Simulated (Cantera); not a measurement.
A freely propagating, adiabatic, planar premixed flame of 7.75 % C2H6, 19.4 % O2, 72.9 % N2, equivalence ratio 1.4, unburnt at 375 K and 1.00 atm; mixture-averaged transport, grid criteria slope 0.08 and curve 0.16, no radiation.

Model: GRI-Mech 3.0 (53 species, 325 reactions), integrated in Cantera. Burning velocities carry a grid error of a few per cent, more on coarse grids.

Question: Predict: laminar burning velocity; thermal thickness; peak x(CO); peak x(HO2); peak x(C2H2); peak x(CH2).

Answer: 
```
Quantity                     Result
------------------------  ---------
laminar burning velocity  39.9 cm/s
thermal thickness          0.466 mm
peak x(CO)                   0.0946
peak x(HO2)                0.000373
peak x(C2H2)                0.00404
peak x(CH2)                 7.13e-5
```
